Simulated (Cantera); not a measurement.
What does this Cantera script print?

```python
import numpy as np
import cantera as ct

gas_names = """
    O2 SO2
""".split()
cond_names = """
    Fe(a) FeO(s) FeS(c) FeSO4(s) FeS2(s) Fe2O3(s) Fe2S3O12(s) Fe3O4(s)
""".split()


# ... load() reads the species with a 1 bar reference pressure and builds the phases ...
species = {s.name: s for s in load("nasa_gas.yaml", gas_names) + load("nasa_condensed.yaml", cond_names)}
T = 800
g = {n: (s.thermo.h(T) - T * s.thermo.s(T)) / (ct.gas_constant * T * np.log(10)) for n, s in species.items()}
valid = cond_names  # the entries whose range holds T


def stable(la, lb):
    # potentials (over RT ln 10) of the two non-metals from log10 p(O2) and log10 p(SO2) in bar
    mu = {}
    mu["O"] = (g["O2"] + la) / 2
    mu["S"] = (g["SO2"] + lb - 2 * mu["O"]) / 1
    cost = {}
    for n in valid:
        c = species[n].composition
        cost[n] = (g[n] - sum(c.get(e, 0) * m for e, m in mu.items())) / c["Fe"]
    return min(cost, key=cost.get)


results = []
for lb in [0, -2.6, -5.3, -7.9, -10.5, -13.2, -15.8, -18.5, -21.1, -23.7, -26.4, -29]:
    row = [stable(la, lb) for la in [-24, -22.3, -20.7, -19, -17.3, -15.7, -14, -12.3, -10.7, -9, -7.3, -5.7, -4, -2.3, -0.7, 1]]
    results.append(row)
    print(f"{lb:6.1f}  " + " ".join(f"{valid.index(n):x}" for n in row))
print("key: " + ", ".join(f"{i:x} {n}" for i, n in enumerate(valid)))
```

It prints:

```
   0.0  4 4 4 4 7 5 5 5 3 3 6 6 6 6 6 6
  -2.6  4 4 4 7 7 5 5 5 5 5 5 5 5 6 6 6
  -5.3  4 2 7 7 7 5 5 5 5 5 5 5 5 5 5 5
  -7.9  2 7 7 7 7 5 5 5 5 5 5 5 5 5 5 5
 -10.5  7 7 7 7 7 5 5 5 5 5 5 5 5 5 5 5
 -13.2  7 7 7 7 7 5 5 5 5 5 5 5 5 5 5 5
 -15.8  7 7 7 7 7 5 5 5 5 5 5 5 5 5 5 5
 -18.5  7 7 7 7 7 5 5 5 5 5 5 5 5 5 5 5
 -21.1  7 7 7 7 7 5 5 5 5 5 5 5 5 5 5 5
 -23.7  7 7 7 7 7 5 5 5 5 5 5 5 5 5 5 5
 -26.4  7 7 7 7 7 5 5 5 5 5 5 5 5 5 5 5
 -29.0  7 7 7 7 7 5 5 5 5 5 5 5 5 5 5 5
key: 0 Fe(a), 1 FeO(s), 2 FeS(c), 3 FeSO4(s), 4 FeS2(s), 5 Fe2O3(s), 6 Fe2S3O12(s), 7 Fe3O4(s)
```

Cantera with NASA thermochemical tables; ideal gases at 1 bar, condensed phases pure. FeO, FeS: taken at fixed stoichiometry. Part of the grid cannot be reached: there another gas would pass 10 bar, or a non-metal would condense.
